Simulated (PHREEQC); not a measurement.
**Brine: an equilibrium model**

Make-up at 25 °C: 0.015 mol KOH and 0.062 mol Na2SO4 per kg of water. Closed to the air; pH follows from the charge balance.

The numbers come from PHREEQC with the ion-association model, wateq4f.dat.

Each row changes one thing in this solution. No solid was allowed to form.

```csv
case,pH,ionic strength (mol/kgw)
as made,12.03,0.180
KOH left out,7.20,0.167
0.0094 mol/kgw (CH3)4NCl added,12.03,0.190
KOH from 0.015 to 0.03 mol/kgw,12.33,…
Na2SO4 replaced by CuSO4 at the same molality,5.92,0.150
diluted 100-fold with water,10.15,0.00200
Na2SO4 replaced by NaAsO2 at the same molality,…,…
Na2SO4 from 0.062 to 0.31 mol/kgw,11.96,0.740
```

Fill in the missing entries.


- KOH from 0.015 to 0.03 mol/kgw, ionic strength (mol/kgw): 0.193
- Na2SO4 replaced by NaAsO2 at the same molality, pH: 12.06
- Na2SO4 replaced by NaAsO2 at the same molality, ionic strength (mol/kgw): 0.0773

The ionic strength passes 0.7 mol/kgw, the rough limit of the ion-association models, in Na2SO4 from 0.062 to 0.31 mol/kgw. Species that the database lacks are ignored. Some of these states are supersaturated (in Brochantite, Antlerite, for instance). (CH3)4N+ isn't in the database: it is added as a free cation with an ion size of 4 Å.
